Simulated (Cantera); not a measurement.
Thermodynamics of titanium nitride, carbide and oxide coatings, feed Ti + C3H8 + NH3 + CO2

Charge: 1 mol Ti, 0.24 mol C3H8, 0.8 mol NH3, 0.0013 mol CO2, held at 46000 Pa.

These are equilibrium values from Cantera (NASA tables, ideal gas, pure condensed phases), not measurements of a reactor. Candidate condensed phases: C, C6H6, C7H8, C8H18, H2O, Ti, TiC, TiN, TiO, TiO2, Ti2O3, Ti3O5, Ti4O7; 139 gas species. Mutual solubility and eutectic melting of coexisting phases are not modelled. TiN, TiC: taken at fixed stoichiometry. Condensed phases not in the tables: solid solutions among these carbides, nitrides and lower oxides. Rates play no part.

From 1448 K to 1598 K the condensed part is C(graphite) + TiC(s) + TiN(s). From 1648 K to 2098 K the condensed part is TiC(s) + TiN(s).

```
T (K)  log p H2  log p N2  log p H  log p CH4  log p CO  log p HCN  n C(graphite)  n TiC(s)  n TiN(s)
-----  --------  --------  -------  ---------  --------  ---------  -------------  --------  --------
1448      -0.34     -2.47    -5.21      -3.16     -3.26      -4.54          0.483     0.233     0.767
1498      -0.35     -2.11    -4.94      -3.28     -3.26      -4.21          0.441     0.275     0.725
1548      -0.35     -1.78    -4.69      -3.40     -3.27      -3.90          0.352     0.364     0.636
1598      -0.37     -1.47    -4.46      -3.53     -3.29      -3.61          0.167     0.549     0.451
1648      -0.39     -1.31    -4.24      -3.72     -3.31      -3.48              0     0.716     0.284
1698      -0.39     -1.31    -4.03      -3.94     -3.31      -3.49              0     0.716     0.284
1748      -0.39     -1.31    -3.83      -4.14     -3.31      -3.51              0     0.717     0.283
1798      -0.39     -1.31    -3.65      -4.34     -3.31      -3.52              0     0.717     0.283
1848      -0.39     -1.31    -3.47      -4.52     -3.31      -3.53              0     0.717     0.283
1898      -0.39     -1.31    -3.30      -4.70     -3.31      -3.54              0     0.717     0.283
1948      -0.39     -1.31    -3.14      -4.86     -3.31      -3.55              0     0.717     0.283
1998      -0.39     -1.31    -2.99      -5.02     -3.31      -3.56              0     0.717     0.283
2048      -0.39     -1.31    -2.84      -5.17     -3.31      -3.57              0     0.717     0.283
2098      -0.39     -1.31    -2.71      -5.31     -3.31      -3.57              0     0.717     0.283
```
log p: log10 of the partial pressure in bar; n: condensed amount in mol.
